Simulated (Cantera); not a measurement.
A Cantera script and what it prints.

```python
import numpy as np
import cantera as ct

gas_names = """
    O2 SO2
""".split()
cond_names = """
    Fe(a) FeO(s) FeS(c) FeSO4(s) FeS2(s) Fe2O3(s) Fe2S3O12(s) Fe3O4(s)
""".split()


# ... load() reads the species with a 1 bar reference pressure and builds the phases ...
species = {s.name: s for s in load("nasa_gas.yaml", gas_names) + load("nasa_condensed.yaml", cond_names)}
T = 900
g = {n: (s.thermo.h(T) - T * s.thermo.s(T)) / (ct.gas_constant * T * np.log(10)) for n, s in species.items()}
valid = cond_names  # the entries whose range holds T


def stable(la, lb):
    # potentials (over RT ln 10) of the two non-metals from log10 p(O2) and log10 p(SO2) in bar
    mu = {}
    mu["O"] = (g["O2"] + la) / 2
    mu["S"] = (g["SO2"] + lb - 2 * mu["O"]) / 1
    cost = {}
    for n in valid:
        c = species[n].composition
        cost[n] = (g[n] - sum(c.get(e, 0) * m for e, m in mu.items())) / c["Fe"]
    return min(cost, key=cost.get)


results = []
for lb in [1, -0.9, -2.7, -4.6, -6.4, -8.3, -10.1, -12, -13.9, -15.7, -17.6, -19.4, -21.3, -23.1, -25]:
    row = [stable(la, lb) for la in [-22, -20.6, -19.3, -17.9, -16.6, -15.2, -13.9, -12.5, -11.2, -9.8, -8.5, -7.1, -5.8, -4.4, -3.1, -1.7, -0.4, 1]]
    results.append(row)
    print(f"{lb:6.1f}  " + " ".join(f"{valid.index(n):x}" for n in row))
print("key: " + ", ".join(f"{i:x} {n}" for i, n in enumerate(valid)))
```

Output:

```
   1.0  4 4 4 4 4 7 7 5 5 5 3 3 3 6 6 6 6 6
  -0.9  4 4 4 4 7 7 7 5 5 5 5 5 5 5 5 6 6 6
  -2.7  4 4 4 2 7 7 7 5 5 5 5 5 5 5 5 5 5 6
  -4.6  4 2 2 7 7 7 7 5 5 5 5 5 5 5 5 5 5 5
  -6.4  2 2 7 7 7 7 7 5 5 5 5 5 5 5 5 5 5 5
  -8.3  2 7 7 7 7 7 7 5 5 5 5 5 5 5 5 5 5 5
 -10.1  1 7 7 7 7 7 7 5 5 5 5 5 5 5 5 5 5 5
 -12.0  1 7 7 7 7 7 7 5 5 5 5 5 5 5 5 5 5 5
 -13.9  1 7 7 7 7 7 7 5 5 5 5 5 5 5 5 5 5 5
 -15.7  1 7 7 7 7 7 7 5 5 5 5 5 5 5 5 5 5 5
 -17.6  1 7 7 7 7 7 7 5 5 5 5 5 5 5 5 5 5 5
 -19.4  1 7 7 7 7 7 7 5 5 5 5 5 5 5 5 5 5 5
 -21.3  1 7 7 7 7 7 7 5 5 5 5 5 5 5 5 5 5 5
 -23.1  1 7 7 7 7 7 7 5 5 5 5 5 5 5 5 5 5 5
 -25.0  1 7 7 7 7 7 7 5 5 5 5 5 5 5 5 5 5 5
key: 0 Fe(a), 1 FeO(s), 2 FeS(c), 3 FeSO4(s), 4 FeS2(s), 5 Fe2O3(s), 6 Fe2S3O12(s), 7 Fe3O4(s)
```

Cantera with NASA thermochemical tables; ideal gases at 1 bar, condensed phases pure. FeO, FeS: taken at fixed stoichiometry. Part of the grid cannot be reached: there another gas would pass 10 bar, or a non-metal would condense.
